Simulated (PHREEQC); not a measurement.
PHREEQC input (ion-association model, phreeqc.dat):

```
SOLUTION 1
  temp 40
  units mg/L
  pH 3.76
  pe 9
  Na 261
  K 11.5
  Ca 111
  Mg 154
  Cl 97.5
  S(6) 1300 as SO4
  Sr 6.69
END
```

Output (species under 1e-10 mol/kgw left out):

```
Initial solution 1.

-----------------------------Solution composition------------------------------

	Elements           Molality       Moles

	Ca                2.775e-03   2.775e-03
	Cl                2.755e-03   2.755e-03
	K                 2.947e-04   2.947e-04
	Mg                6.347e-03   6.347e-03
	Na                1.137e-02   1.137e-02
	S(6)              1.356e-02   1.356e-02
	Sr                7.650e-05   7.650e-05

----------------------------Description of solution----------------------------

                                       pH  =   3.760
                                       pe  =   9.000
    Specific Conductance (µS/cm,  40°C)  = 3291
                        Density (g/cm³)  =   0.99402
                               Volume (L)  =   1.00798
                        Activity of water  =   0.999
                 Ionic strength (mol/kgw)  =   3.721e-02
                       Mass of water (kg)  =   1.000e+00
                 Total alkalinity (eq/kg)  =  -3.358e-04
                       Temperature (°C)  =  40.00
                  Electrical balance (eq)  =   5.280e-04
 Percent error, 100*(Cat-|An|)/(Cat+|An|)  =   1.18
                               Iterations  =   5
                                  Total H  = 1.110128e+02
                                  Total O  = 5.556045e+01

----------------------------Distribution of species----------------------------

                                               Log       Log       Log    mole V
   Species          Molality    Activity  Molality  Activity     Gamma  cm³/mol

   H+              2.015e-04   1.738e-04    -3.696    -3.760    -0.064      0.00
   OH-             2.037e-10   1.684e-10    -9.691    -9.774    -0.083     -3.57
   H2O             5.551e+01   9.994e-01     1.744    -0.000     0.000     18.16
Ca            2.775e-03
   Ca+2            1.905e-03   9.539e-04    -2.720    -3.020    -0.300    -17.60
   CaSO4           8.681e-04   8.756e-04    -3.061    -3.058     0.004      7.96
   CaHSO4+         1.523e-06   1.270e-06    -5.817    -5.896    -0.079     (0)
Cl            2.755e-03
   Cl-             2.755e-03   2.284e-03    -2.560    -2.641    -0.081     18.46
K             2.947e-04
   K+              2.830e-04   2.343e-04    -3.548    -3.630    -0.082      9.55
   KSO4-           1.165e-05   9.794e-06    -4.934    -5.009    -0.075     34.50
Mg            6.347e-03
   Mg+2            3.536e-03   1.805e-03    -2.452    -2.743    -0.292    -21.88
   MgSO4           2.811e-03   2.835e-03    -2.551    -2.547     0.004      6.30
   MgOH+           1.614e-10   1.369e-10    -9.792    -9.864    -0.071     (0)
Na            1.137e-02
   Na+             1.109e-02   9.288e-03    -1.955    -2.032    -0.077     -0.62
   NaSO4-          2.810e-04   2.363e-04    -3.551    -3.626    -0.075     14.53
S(6)          1.356e-02
   SO4-2           9.426e-03   4.637e-03    -2.026    -2.334    -0.308     16.48
   MgSO4           2.811e-03   2.835e-03    -2.551    -2.547     0.004      6.30
   CaSO4           8.681e-04   8.756e-04    -3.061    -3.058     0.004      7.96
   NaSO4-          2.810e-04   2.363e-04    -3.551    -3.626    -0.075     14.53
   HSO4-           1.328e-04   1.107e-04    -3.877    -3.956    -0.079     41.18
   SrSO4           2.662e-05   2.685e-05    -4.575    -4.571     0.004     24.70
   KSO4-           1.165e-05   9.794e-06    -4.934    -5.009    -0.075     34.50
   CaHSO4+         1.523e-06   1.270e-06    -5.817    -5.896    -0.079     (0)
Sr            7.650e-05
   Sr+2            4.988e-05   2.510e-05    -4.302    -4.600    -0.298    -17.63
   SrSO4           2.662e-05   2.685e-05    -4.575    -4.571     0.004     24.70

------------------------------Saturation indices-------------------------------

  Phase               SI** log IAP   log K(313 K,   1 atm)

  Celestite        -0.19     -6.93   -6.74  SrSO4
  Gypsum           -0.76     -5.35   -4.60  CaSO4:2H2O
  H2(g)           -25.60    -28.73   -3.13  H2
  H2O(g)           -1.14     -0.00    1.14  H2O
  Halite           -6.25     -4.67    1.58  NaCl
  O2(g)           -27.32    -30.31   -2.98  O2
  Sylvite          -7.24     -6.27    0.97  KCl

**For a gas, SI = log10(fugacity). Fugacity = pressure * phi / 1 atm.
  For ideal gases, phi = 1.
```

This is a speciation only: nothing precipitates in the calculation. Away from 25 °C the constants follow the database's enthalpies or fits; those with neither stay at their 25 °C values. Rows of some solids may be left out of the saturation table. Solids whose constants lack an enthalpy keep their 25 °C log K in the table.
